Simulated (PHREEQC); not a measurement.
PHREEQC input (ion-association model, phreeqc.dat):

```
SOLUTION 1
  temp 20
  units mol/kgw
  pH 7 charge
  S(6) 0.0011
  Cl 0.0359
  Na 0.034
  K 0.0019
END
```

Output (species under 1e-08 mol/kgw left out):

```
Initial solution 1.

-----------------------------Solution composition------------------------------

	Elements           Molality       Moles

	Cl                3.590e-02   3.590e-02
	K                 1.900e-03   1.900e-03
	Na                3.400e-02   3.400e-02
	S(6)              1.100e-03   1.100e-03

----------------------------Description of solution----------------------------

                                       pH  =   2.738      Charge balance
                                       pe  =   4.000
    Specific Conductance (µS/cm,  20°C)  = 4274
                        Density (g/cm³)  =   0.99981
                               Volume (L)  =   1.00243
                        Activity of water  =   0.999
                 Ionic strength (mol/kgw)  =   3.886e-02
                       Mass of water (kg)  =   1.000e+00
                 Total alkalinity (eq/kg)  =  -2.200e-03
                       Temperature (°C)  =  20.00
                  Electrical balance (eq)  =   4.415e-11
 Percent error, 100*(Cat-|An|)/(Cat+|An|)  =   0.00
                               Iterations  =   6
                                  Total H  = 1.110146e+02
                                  Total O  = 5.551062e+01

----------------------------Distribution of species----------------------------

                                               Log       Log       Log    mole V
   Species          Molality    Activity  Molality  Activity     Gamma  cm³/mol

   H+              2.112e-03   1.826e-03    -2.675    -2.738    -0.063      0.00
   H2O             5.551e+01   9.987e-01     1.744    -0.001     0.000     18.05
Cl            3.590e-02
   Cl-             3.590e-02   2.985e-02    -1.445    -1.525    -0.080     18.06
K             1.900e-03
   K+              1.894e-03   1.573e-03    -2.723    -2.803    -0.081      8.97
   KSO4-           5.552e-06   4.683e-06    -5.256    -5.329    -0.074     34.11
Na            3.400e-02
   Na+             3.392e-02   2.850e-02    -1.469    -1.545    -0.076     -1.52
   NaSO4-          7.591e-05   6.403e-05    -4.120    -4.194    -0.074     15.31
S(6)          1.100e-03
   SO4-2           9.302e-04   4.630e-04    -3.031    -3.334    -0.303     14.39
   HSO4-           8.830e-05   7.389e-05    -4.054    -4.131    -0.077     40.05
   NaSO4-          7.591e-05   6.403e-05    -4.120    -4.194    -0.074     15.31
   KSO4-           5.552e-06   4.683e-06    -5.256    -5.329    -0.074     34.11

------------------------------Saturation indices-------------------------------

  Phase               SI** log IAP   log K(293 K,   1 atm)

  H2(g)           -13.52    -16.60   -3.09  H2
  H2O(g)           -1.63     -0.00    1.63  H2O
  Halite           -4.64     -3.07    1.57  NaCl
  O2(g)           -57.96    -60.81   -2.85  O2
  Sylvite          -5.20     -4.33    0.87  KCl

**For a gas, SI = log10(fugacity). Fugacity = pressure * phi / 1 atm.
  For ideal gases, phi = 1.
```

This is a speciation only: nothing precipitates in the calculation. Rows of some solids may be left out of the saturation table. The pe isn't typed and stays at its default of 4, so the indices of metals, sulfur and redox gases mean little.
